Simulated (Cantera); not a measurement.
## Stirred combustor or abatement burner

A perfectly stirred reactor is fed with C2H6 : O2 : N2 = 1 : 2.19 : 8.22 (molar parts), equivalence ratio 1.6, at 5.00 bar; it is adiabatic with a 600 K inlet, and is followed from long to short residence time, starting on the burning branch (τ in s: 0.045, 0.016, 0.006, 0.0022, 0.00081, 0.0003, 0.00011, 4e-05, 1.5e-05, 5.4e-06).

Computed with Cantera and GRI-Mech 3.0 (53 species, 325 reactions).

```csv
τ (s),T (K),x C2H6,x O2,x OH,x HO2,x CO2,x O,x CH3
0.045,2113,8.51e-7,8.20e-5,0.000115,2.71e-8,0.0386,6.65e-7,7.74e-5
0.016,2115,2.44e-6,0.000210,0.000131,7.24e-8,0.0392,1.02e-6,0.000164
0.0060,2116,6.44e-6,0.000490,0.000158,1.82e-7,0.0399,1.80e-6,0.000299
0.0022,2113,1.67e-5,0.00110,0.000203,4.71e-7,0.0405,3.65e-6,0.000504
0.00081,2101,4.27e-5,0.00234,0.000270,1.25e-6,0.0404,7.96e-6,0.000787
0.00030,2072,0.000113,0.00491,0.000352,3.53e-6,0.0389,1.76e-5,0.00117
0.00011,1995,0.000383,0.0120,0.000384,1.28e-5,0.0340,3.72e-5,0.00173
4.0e-5,600,0.0876,0.192,<1e-12,<1e-12,<1e-12,<1e-12,<1e-12
1.5e-5,600,0.0876,0.192,<1e-12,<1e-12,<1e-12,<1e-12,<1e-12
5.4e-6,600,0.0876,0.192,<1e-12,<1e-12,<1e-12,<1e-12,<1e-12
```
x: mole fraction; the columns are a selection and need not sum to one.
